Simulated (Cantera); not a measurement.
A perfectly stirred reactor is fed with C2H4 : O2 : N2 = 1 : 3 : 11.3 (molar parts), equivalence ratio 1.0, at 3.60 bar; it is adiabatic with a 450 K inlet, and is followed from long to short residence time, starting on the burning branch (τ in s: 0.49, 0.22, 0.1, 0.046, 0.021, 0.0096, 0.0044, 0.002, 0.00091, 0.00041, 0.00019, 8.6e-05).

Computed with Cantera and GRI-Mech 3.0 (53 species, 325 reactions). GRI-Mech 3.0 was tuned for natural gas; its chemistry of ethylene as a main component is partial and can be far from experiment.

x: mole fraction; the columns are a selection and need not sum to one.

```tsv
τ (s)	T (K)	x C2H4	x O2	x O	x H2O	x CO2	x C2H2	x CO
0.49	2477	___	0.00859	0.000639	0.122	0.109	1.03e-7	0.0204
0.22	2477	___	0.00866	0.000645	0.122	0.108	2.27e-7	0.0204
0.10	2476	___	0.00880	0.000657	0.122	0.108	4.90e-7	0.0205
0.046	2475	___	0.00906	0.000681	0.122	0.108	1.02e-6	0.0207
0.021	2471	___	0.00954	0.000728	0.122	0.108	2.09e-6	0.0211
0.0096	2463	___	0.0103	0.000817	0.121	0.107	4.03e-6	0.0220
0.0044	2446	___	0.0115	0.000979	0.121	0.105	7.25e-6	0.0236
0.0020	2417	___	0.0133	0.00127	0.119	0.102	1.21e-5	0.0263
0.00091	2374	___	0.0156	0.00176	0.117	0.0976	1.86e-5	0.0301
0.00041	2315	___	0.0185	0.00249	0.114	0.0922	2.82e-5	0.0348
0.00019	2248	___	0.0216	0.00341	0.111	0.0865	4.27e-5	0.0398
8.6e-5	2169	___	0.0253	0.00446	0.108	0.0800	6.91e-5	0.0453
```

**Question.** Fill in the missing entries.

**Answer.** 
- 0.49, x C2H4: 5.62e-8
- 0.22, x C2H4: 1.25e-7
- 0.10, x C2H4: 2.72e-7
- 0.046, x C2H4: 5.81e-7
- 0.021, x C2H4: 1.23e-6
- 0.0096, x C2H4: 2.55e-6
- 0.0044, x C2H4: 5.09e-6
- 0.0020, x C2H4: 9.80e-6
- 0.00091, x C2H4: 1.81e-5
- 0.00041, x C2H4: 3.29e-5
- 0.00019, x C2H4: 5.91e-5
- 8.6e-5, x C2H4: 0.000113
